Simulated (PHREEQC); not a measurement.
Na2CO3 is added in steps, without added water, to 1 kg of water holding 0.081 mol/kgw CuCl2, 0.0039 mol/kgw HNO3 and 0.00013 mol/kgw Na2SO4, at 20 °C. Oxygen alone is held at its pressure in air (log pO2 = -0.68). No CO2 enters from the air. Only these solids could form: Tenorite, Malachite, Brochantite, Antlerite, Atacamite, Cu2(OH)3NO3, Halite, Mirabilite, Chalcanthite, Nahcolite, Natron.

Base run: PHREEQC, ion-association model, wateq4f.dat. Each further column changes one thing. The table gives pH.

```json
[
 {"Na2CO3 added (mol)": "0", "base": "2.51", "temperature from 20 to 5 °C": "2.51", "diluted 100-fold with water": "4.43", "CuCl2 left out": "2.44", "no solid may form": "2.51"},
 {"Na2CO3 added (mol)": "0.0775", "base": "4.68", "temperature from 20 to 5 °C": "4.90", "diluted 100-fold with water": "11.20", "CuCl2 left out": "11.00", "no solid may form": "7.20"},
 {"Na2CO3 added (mol)": "0.1163", "base": "7.06", "temperature from 20 to 5 °C": "7.20", "diluted 100-fold with water": "11.26", "CuCl2 left out": "11.09", "no solid may form": "8.01"},
 {"Na2CO3 added (mol)": "0.1938", "base": "9.15", "temperature from 20 to 5 °C": "9.56", "diluted 100-fold with water": "11.33", "CuCl2 left out": "11.18", "no solid may form": "9.39"},
 {"Na2CO3 added (mol)": "0.2325", "base": "9.22", "temperature from 20 to 5 °C": "9.63", "diluted 100-fold with water": "11.36", "CuCl2 left out": "11.21", "no solid may form": "9.68"},
 {"Na2CO3 added (mol)": "0.31", "base": "9.45", "temperature from 20 to 5 °C": "9.80", "diluted 100-fold with water": "11.39", "CuCl2 left out": "11.26", "no solid may form": "9.93"},
 {"Na2CO3 added (mol)": "0.3875", "base": "9.58", "temperature from 20 to 5 °C": "9.95", "diluted 100-fold with water": "11.42", "CuCl2 left out": "11.29", "no solid may form": "10.06"},
 {"Na2CO3 added (mol)": "0.4263", "base": "9.63", "temperature from 20 to 5 °C": "10.00", "diluted 100-fold with water": "11.43", "CuCl2 left out": "11.30", "no solid may form": "10.10"},
 {"Na2CO3 added (mol)": "0.5038", "base": "9.70", "temperature from 20 to 5 °C": "10.05", "diluted 100-fold with water": "11.44", "CuCl2 left out": "11.32", "no solid may form": "10.16"},
 {"Na2CO3 added (mol)": "0.5425", "base": "9.73", "temperature from 20 to 5 °C": "10.05", "diluted 100-fold with water": "11.45", "CuCl2 left out": "11.33", "no solid may form": "10.19"},
 {"Na2CO3 added (mol)": "0.62", "base": "9.78", "temperature from 20 to 5 °C": "10.04", "diluted 100-fold with water": "11.46", "CuCl2 left out": "11.35", "no solid may form": "10.22"}
]
```

The ionic strength passes 0.7 mol/kgw, the rough limit of the ion-association models, in part of: base; temperature from 20 to 5 °C; diluted 100-fold with water; CuCl2 left out; no solid may form. Away from 25 °C the constants follow the database's enthalpies or fits; those with neither stay at their 25 °C values. The database's constant for dissolved Cu(OH)2 is higher than later reviews accept. In at least one series the solution becomes supersaturated in solids that the run did not let form, among them Tenorite, Malachite, Brochantite, Antlerite, Atacamite. Solids allowed in the column 'CuCl2 left out': Mirabilite, Nahcolite, Natron.
